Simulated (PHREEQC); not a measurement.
Brackish or sea water: an equilibrium model

Synthetic water in mmol/kgw, 25 °C, pH 6.84, pe 11.2:

| constituent | mmol/kgw |
|---|---|
| Na | 318 |
| K | 31.6 |
| Ca | 4.1 |
| Mg | 50.8 |
| Cl | 403 |
| S(6) | 17.6 |
| Alkalinity (meq/kgw) | 7.18 |
| O(0) (counted as O atoms) | 0.52 |
| Zn | 1.17 |

Valence states are taken as typed.

The numbers come from PHREEQC with the ion-association model, wateq4f.dat.

### Question
Give the saturation index SI = log(IAP/K) of ZnCO3:H2O (ZnCO3:H2O), Zn5(OH)8Cl2 (Zn5(OH)8Cl2), Halite (NaCl), before anything precipitates. Which could form?

### Answer
ZnCO3:H2O +0.59; Zn5(OH)8Cl2 -3.80; Halite -2.82. Supersaturated: ZnCO3:H2O. (pH 6.84.)

A positive SI says that a solid can form, not how fast.
